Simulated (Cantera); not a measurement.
Input: 1 mol (CH3)2SiCl2, a varied amount of H2, equilibrated at 37.0 mbar.

Method: chemical equilibrium by Gibbs-energy minimisation in Cantera with the NASA 1993 tables (ideal gas, pure condensed phases). Candidate condensed phases: C, C6H6, C7H8, C8H18, Si, SiC; 109 gas species. The feed counts by its element totals alone. The tables' values for SiCl3 are old estimates. The numbers say what is thermodynamically allowed, not how fast it happens.

Stable condensed phases, one row left out:

```
T in K \ n(H2) in mol
         1.9 3.9 7.7  15  31  62 120 250
   2525    A   A   B   B   B   B   C   C
   2325    A   A   A   A   A   A   A   C
   2225    A   A   A   A   A   A   A   D
   2125    A   A   A   A   A   A   A   A
   2025    A   A   A   A   A   A   A   A
   1925    A   A   A   A   A   A   A   A
   1825    A   A   A   A   A   A   A   A
   1725    A   A   A   A   A   A   A   A
   1625    A   A   A   A   A   A   A   A
   1525    A   A   A   A   A   A   A   A
   1425    A   A   A   A   A   A   A   A
   1325    A   A   A   A   A   A   A   A
```

A: C + SiC; B: C; C: gas only; D: SiC.

Problem. Give the row for 2425 K.

Solution. 1.9: C + SiC; 3.9: C + SiC; 7.7: C + SiC; 15: C + SiC; 31: C + SiC; 62: C; 120: gas only; 250: gas only.
